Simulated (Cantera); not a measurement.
## Ignition delay

Mixture: C2H4 : O2 : N2 = 1 : 5.77 : 25.4 (molar parts), equivalence ratio 0.52, at 3.16 atm, adiabatic and at constant volume. Ignition delay is the time to a rise of 400 K.

Detailed kinetics in Cantera: GRI-Mech 3.0 (53 species, 325 reactions). GRI-Mech 3.0 was tuned for natural gas; its chemistry of ethylene as a main component is partial and can be far from experiment.

```json
[
 {"T0 (K)": "1200", "delay (ms)": "0.570"},
 {"T0 (K)": "1300", "delay (ms)": "0.0705"},
 {"T0 (K)": "1400", "delay (ms)": "0.0276"},
 {"T0 (K)": "1500", "delay (ms)": "0.0155"},
 {"T0 (K)": "1600", "delay (ms)": "0.0101"},
 {"T0 (K)": "1700", "delay (ms)": "0.00715"},
 {"T0 (K)": "1800", "delay (ms)": "0.00531"},
 {"T0 (K)": "1900", "delay (ms)": "0.00407"},
 {"T0 (K)": "2000", "delay (ms)": "0.00320"}
]
```

```yaml
apparent activation energy between 1800 and 2000 K: 76 kJ/mol
```
